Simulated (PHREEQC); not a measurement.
PHREEQC input (ion-association model, phreeqc.dat):

```
SOLUTION 1
  temp 25
  units mg/kgw
  pH 2.16
  pe 12
  Na 85.3
  K 2.44
  Ca 67.6
  Mg 30.2
  Cl 95.9
  S(6) 986 as SO4
  Cu(2) 1.57
  Si 0.492 as SiO2
END
```

Output (species under 1e-12 mol/kgw left out):

```
Initial solution 1.

-----------------------------Solution composition------------------------------

	Elements           Molality       Moles

	Ca                1.687e-03   1.687e-03
	Cl                2.705e-03   2.705e-03
	Cu(2)             2.471e-05   2.471e-05
	K                 6.240e-05   6.240e-05
	Mg                1.242e-03   1.242e-03
	Na                3.710e-03   3.710e-03
	S(6)              1.026e-02   1.026e-02
	Si                8.188e-06   8.188e-06

----------------------------Description of solution----------------------------

                                       pH  =   2.160
                                       pe  =  12.000
    Specific Conductance (µS/cm,  25°C)  = 3993
                        Density (g/cm³)  =   0.99810
                               Volume (L)  =   1.00319
                        Activity of water  =   1.000
                 Ionic strength (mol/kgw)  =   2.582e-02
                       Mass of water (kg)  =   1.000e+00
                 Total alkalinity (eq/kg)  =  -1.070e-02
                       Temperature (°C)  =  25.00
                  Electrical balance (eq)  =  -2.858e-03
 Percent error, 100*(Cat-|An|)/(Cat+|An|)  =  -8.30
                               Iterations  =   4
                                  Total H  = 1.110232e+02
                                  Total O  = 5.554731e+01

----------------------------Distribution of species----------------------------

                                               Log       Log       Log    mole V
   Species          Molality    Activity  Molality  Activity     Gamma  cm³/mol

   H+              7.863e-03   6.918e-03    -2.104    -2.160    -0.056      0.00
   OH-             1.715e-12   1.462e-12   -11.766   -11.835    -0.069     -3.96
   H2O             5.551e+01   9.995e-01     1.744    -0.000     0.000     18.07
Ca            1.687e-03
   Ca+2            1.230e-03   6.838e-04    -2.910    -3.165    -0.255    -17.77
   CaSO4           4.331e-04   4.357e-04    -3.363    -3.361     0.003      7.50
   CaHSO4+         2.310e-05   1.981e-05    -4.636    -4.703    -0.067     (0)
Cl            2.705e-03
   Cl-             2.705e-03   2.311e-03    -2.568    -2.636    -0.068     18.20
   CuCl+           7.159e-08   6.126e-08    -7.145    -7.213    -0.068      0.76
   CuCl2           7.558e-11   7.603e-11   -10.122   -10.119     0.003     31.02
Cu(2)         2.471e-05
   Cu+2            1.747e-05   9.849e-06    -4.758    -5.007    -0.249    -26.25
   CuSO4           7.162e-06   7.205e-06    -5.145    -5.142     0.003     13.09
   CuCl+           7.159e-08   6.126e-08    -7.145    -7.213    -0.068      0.76
   CuCl2           7.558e-11   7.603e-11   -10.122   -10.119     0.003     31.02
   CuOH+           1.663e-11   1.423e-11   -10.779   -10.847    -0.068     (0)
K             6.240e-05
   K+              6.089e-05   5.197e-05    -4.215    -4.284    -0.069      9.12
   KSO4-           1.515e-06   1.308e-06    -5.820    -5.883    -0.064     34.23
Mg            1.242e-03
   Mg+2            8.446e-04   4.762e-04    -3.073    -3.322    -0.249    -21.46
   MgSO4           3.976e-04   3.999e-04    -3.401    -3.398     0.003      5.84
Na            3.710e-03
   Na+             3.645e-03   3.136e-03    -2.438    -2.504    -0.065     -1.30
   NaSO4-          6.523e-05   5.632e-05    -4.186    -4.249    -0.064     14.87
S(6)          1.026e-02
   SO4-2           6.526e-03   3.583e-03    -2.185    -2.446    -0.260     15.00
   HSO4-           2.810e-03   2.410e-03    -2.551    -2.618    -0.067     40.40
   CaSO4           4.331e-04   4.357e-04    -3.363    -3.361     0.003      7.50
   MgSO4           3.976e-04   3.999e-04    -3.401    -3.398     0.003      5.84
   NaSO4-          6.523e-05   5.632e-05    -4.186    -4.249    -0.064     14.87
   CaHSO4+         2.310e-05   1.981e-05    -4.636    -4.703    -0.067     (0)
   CuSO4           7.162e-06   7.205e-06    -5.145    -5.142     0.003     13.09
   KSO4-           1.515e-06   1.308e-06    -5.820    -5.883    -0.064     34.23
Si            8.188e-06
   H4SiO4          8.188e-06   8.237e-06    -5.087    -5.084     0.003     52.08

------------------------------Saturation indices-------------------------------

  Phase               SI** log IAP   log K(298 K,   1 atm)

  Chalcedony       -1.53     -5.08   -3.55  SiO2
  Chrysotile      -39.38     -7.18   32.20  Mg3Si2O5(OH)4
  Gypsum           -1.03     -5.61   -4.58  CaSO4:2H2O
  H2(g)           -28.37    -31.47   -3.10  H2
  H2O(g)           -1.50     -0.00    1.50  H2O
  Halite           -6.71     -5.14    1.57  NaCl
  O2(g)           -26.55    -29.44   -2.89  O2
  Quartz           -1.10     -5.08   -3.98  SiO2
  Sepiolite       -29.02    -13.26   15.76  Mg2Si3O7.5OH:3H2O
  Sepiolite(d)    -31.92    -13.26   18.66  Mg2Si3O7.5OH:3H2O
  SiO2(a)          -2.37     -5.08   -2.71  SiO2
  Sylvite          -7.82     -6.92    0.90  KCl
  Talc            -38.74    -17.34   21.40  Mg3Si4O10(OH)2

**For a gas, SI = log10(fugacity). Fugacity = pressure * phi / 1 atm.
  For ideal gases, phi = 1.
```

No solid was allowed to form. Rows of some solids may be left out of the saturation table.
